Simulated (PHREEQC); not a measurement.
PHREEQC input (ion-association model, wateq4f.dat):

```
SOLUTION 1
  temp 68
  units mol/kgw
  pH 7 charge
  Cl 0.174
  Ni 0.087
  S(6) 0.000111
  Na 9.2e-05
  Fe(2) 6.5e-05
END
```

Output:

```
Initial solution 1.

-----------------------------Solution composition------------------------------

	Elements           Molality       Moles

	Cl                1.740e-01   1.740e-01
	Fe(2)             6.500e-05   6.500e-05
	Na                9.200e-05   9.200e-05
	Ni                8.700e-02   8.700e-02
	S(6)              1.110e-04   1.110e-04

----------------------------Description of solution----------------------------

                                       pH  =   5.182      Charge balance
                                       pe  =   4.000
                        Activity of water  =   0.996
                 Ionic strength (mol/kgw)  =   2.389e-01
                       Mass of water (kg)  =   1.000e+00
                 Total alkalinity (eq/kg)  =  -2.912e-17
                       Temperature (°C)  =  68.00
                  Electrical balance (eq)  =   5.902e-17
 Percent error, 100*(Cat-|An|)/(Cat+|An|)  =   0.00
                               Iterations  =   7
                                  Total H  = 1.110125e+02
                                  Total O  = 5.550667e+01

----------------------------Distribution of species----------------------------

                                               Log       Log       Log    mole V
   Species          Molality    Activity  Molality  Activity     Gamma  cm³/mol

   H+              8.455e-06   6.569e-06    -5.073    -5.182    -0.110      0.00
   OH-             3.152e-08   2.119e-08    -7.501    -7.674    -0.172     (0)
   H2O             5.551e+01   9.958e-01     1.744    -0.002     0.000     18.40
Cl            1.740e-01
   Cl-             1.618e-01   1.097e-01    -0.791    -0.960    -0.169     (0)
   NiCl+           7.909e-03   5.696e-03    -2.102    -2.244    -0.143     (0)
   NiCl2           2.147e-03   2.268e-03    -2.668    -2.644     0.024     (0)
   FeCl+           3.706e-06   2.629e-06    -5.431    -5.580    -0.149     (0)
Fe(2)         6.500e-05
   Fe+2            6.121e-05   1.736e-05    -4.213    -4.760    -0.547     (0)
   FeCl+           3.706e-06   2.629e-06    -5.431    -5.580    -0.149     (0)
   FeSO4           6.921e-08   7.312e-08    -7.160    -7.136     0.024     (0)
   FeOH+           1.945e-08   1.380e-08    -7.711    -7.860    -0.149     (0)
   FeHSO4+         6.452e-12   4.646e-12   -11.190   -11.333    -0.143     (0)
   Fe(OH)2         4.427e-13   4.677e-13   -12.354   -12.330     0.024     (0)
   Fe(OH)3-        5.371e-18   3.810e-18   -17.270   -17.419    -0.149     (0)
H(0)          3.978e-22
   H2              1.989e-22   2.102e-22   -21.701   -21.677     0.024     (0)
Na            9.200e-05
   Na+             9.199e-05   6.573e-05    -4.036    -4.182    -0.146     (0)
   NaSO4-          6.937e-09   4.980e-09    -8.159    -8.303    -0.144     (0)
Ni            8.700e-02
   Ni+2            7.687e-02   2.068e-02    -1.114    -1.685    -0.570     (0)
   NiCl+           7.909e-03   5.696e-03    -2.102    -2.244    -0.143     (0)
   NiCl2           2.147e-03   2.268e-03    -2.668    -2.644     0.024     (0)
   NiSO4           6.280e-05   6.635e-05    -4.202    -4.178     0.024     (0)
   NiOH+           8.436e-06   6.075e-06    -5.074    -5.216    -0.143     (0)
   Ni(SO4)2-2      1.142e-10   3.072e-11    -9.942   -10.513    -0.570     (0)
   Ni(OH)2         4.496e-11   4.750e-11   -10.347   -10.323     0.024     (0)
   Ni(OH)3-        9.999e-17   7.200e-17   -16.000   -16.143    -0.143     (0)
O(0)          2.379e-37
   O2              1.190e-37   1.257e-37   -36.925   -36.901     0.024     (0)
S(6)          1.110e-04
   NiSO4           6.280e-05   6.635e-05    -4.202    -4.178     0.024     (0)
   SO4-2           4.809e-05   1.191e-05    -4.318    -4.924    -0.606     (0)
   FeSO4           6.921e-08   7.312e-08    -7.160    -7.136     0.024     (0)
   HSO4-           3.189e-08   2.226e-08    -7.496    -7.653    -0.156     (0)
   NaSO4-          6.937e-09   4.980e-09    -8.159    -8.303    -0.144     (0)
   Ni(SO4)2-2      1.142e-10   3.072e-11    -9.942   -10.513    -0.570     (0)
   FeHSO4+         6.452e-12   4.646e-12   -11.190   -11.333    -0.143     (0)

------------------------------Saturation indices-------------------------------

  Phase               SI** log IAP   log K(341 K,   1 atm)

  Bunsenite        -1.56      8.68   10.24  NiO
  H2(g)           -18.36    -21.68   -3.31  H2
  H2O(g)           -0.54     -0.00    0.54  H2O
  Halite           -6.81     -5.14    1.67  NaCl
  Melanterite      -7.88     -9.70   -1.82  FeSO4:7H2O
  Mirabilite      -13.95    -13.31    0.64  Na2SO4:10H2O
  Morenosite       -4.53     -6.62   -2.09  NiSO4:7H2O
  Ni(OH)2          -4.94      8.68   13.61  Ni(OH)2
  Ni4(OH)6SO4     -12.58     19.42   32.00  Ni4(OH)6SO4
  O2(g)           -33.82    -36.90   -3.08  O2
  Retgersite       -4.68     -6.62   -1.94  NiSO4:6H2O
  Thenardite      -13.06    -13.29   -0.23  Na2SO4

**For a gas, SI = log10(fugacity). Fugacity = pressure * phi / 1 atm.
  For ideal gases, phi = 1.
```

No solid was allowed to form. Complexes and solids missing from the database can't appear. Away from 25 °C the constants follow the database's enthalpies or fits; those with neither stay at their 25 °C values. Rows of some solids may be left out of the saturation table. The pe isn't typed and stays at its default of 4, so the indices of metals, sulfur and redox gases mean little. Solids whose constants lack an enthalpy keep their 25 °C log K in the table.
